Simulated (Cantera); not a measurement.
A closed system holds: 1 mol C₂F₆, 0.6 mol F₂, at 100000 Pa.

Equilibrium computed with Cantera from the NASA thermochemical tables; the gas is ideal and each condensed phase is pure. Candidate condensed phases: C; 13 gas species. The feed counts by its element totals alone. The tables' values for C₂F₄ are old estimates; treat these amounts as uncertain. Gases not in the tables: C₂F₆ and larger saturated fluorocarbons. The numbers say what is thermodynamically allowed, not how fast it happens. All values below are at 2250 °C.

Base state: CF₄ 0.702, CF₂ 0.202, F 0.0638, CF₃ 0.0307, CF 0.00114, C₂F₄ 6.73e-5, C₂F₂ 1.16e-5 (mole fractions); condensed: gas only.

**Question.** What changes in the equilibrium state with this change: F₂ from 0.6 to 0.29 mol?

**Answer.** 
```tsv
species	before	after
CF₄	0.702	0.642
CF₂	0.202	0.270
F	0.0638	0.0527
CF₃	0.0307	0.0339
C₂F₂	1.16e-5	3.03e-5
C₂F₄	6.73e-5	0.000120
CF	0.00114	0.00185
C(graphite), mol	0	0.0895
```

**Question.** What changes in the equilibrium state with this change: F₂ from 0.6 to 2.9 mol?

**Answer.** 
| species | before | after |
|---|---|---|
| F | 0.0638 | 0.656 |
| CF₄ | 0.702 | 0.341 |
| CF₃ | 0.0307 | 0.00145 |
| CF₂ | 0.202 | 0.000927 |
| C₂F₄ | 6.73e-5 | 1.42e-9 |
| C₂F₂ | 1.16e-5 | <1e-9 |
| CF | 0.00114 | 5.11e-7 |
